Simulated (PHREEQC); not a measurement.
PHREEQC input (ion-association model, wateq4f.dat):

```
SOLUTION 1
  temp 36
  units mol/kgw
  pH 7 charge
  F 0.1164
  N(-3) 0.057
END
```

Output (species under 1e-10 mol/kgw left out):

```
Initial solution 1.

-----------------------------Solution composition------------------------------

	Elements           Molality       Moles

	F                 1.164e-01   1.164e-01
	N(-3)             5.700e-02   5.700e-02

----------------------------Description of solution----------------------------

                                       pH  =   3.214      Charge balance
                                       pe  =   4.000
                        Activity of water  =   0.997
                 Ionic strength (mol/kgw)  =   5.772e-02
                       Mass of water (kg)  =   1.000e+00
                 Total alkalinity (eq/kg)  =  -5.940e-02
                       Temperature (°C)  =  36.00
                  Electrical balance (eq)  =  -7.867e-14
 Percent error, 100*(Cat-|An|)/(Cat+|An|)  =  -0.00
                               Iterations  =   8
                                  Total H  = 1.112998e+02
                                  Total O  = 5.550622e+01

----------------------------Distribution of species----------------------------

                                               Log       Log       Log    mole V
   Species          Molality    Activity  Molality  Activity     Gamma  cm³/mol

   H+              7.234e-04   6.116e-04    -3.141    -3.214    -0.073      0.00
   H2O             5.551e+01   9.972e-01     1.744    -0.001     0.000     18.13
F             1.164e-01
   F-              4.890e-02   3.904e-02    -1.311    -1.409    -0.098     (0)
   HF              4.326e-02   4.383e-02    -1.364    -1.358     0.006     (0)
   HF2-            8.828e-03   7.048e-03    -2.054    -2.152    -0.098     (0)
   H2F2            3.296e-03   3.341e-03    -2.482    -2.476     0.006     (0)
N(-3)         5.700e-02
   NH4+            5.700e-02   4.614e-02    -1.244    -1.336    -0.092     (0)
   NH3             9.086e-08   9.086e-08    -7.042    -7.042     0.000     (0)

------------------------------Saturation indices-------------------------------

  Phase               SI** log IAP   log K(309 K,   1 atm)

  H2(g)           -14.43    -17.62   -3.20  H2
  H2O(g)           -1.24     -0.00    1.24  H2O
  NH3(g)           -8.60     -7.04    1.56  NH3
  O2(g)           -50.75    -53.71   -2.96  O2

**For a gas, SI = log10(fugacity). Fugacity = pressure * phi / 1 atm.
  For ideal gases, phi = 1.
```

Precipitation was switched off in this run. wateq4f.dat counts part of the HF as a dimer, H2F2, which phreeqc.dat doesn't know; its constant is uncertain. Away from 25 °C the constants follow the database's enthalpies or fits; those with neither stay at their 25 °C values. Rows of some solids may be left out of the saturation table. The pe isn't typed and stays at its default of 4, so the indices of metals, sulfur and redox gases mean little. Solids whose constants lack an enthalpy keep their 25 °C log K in the table.
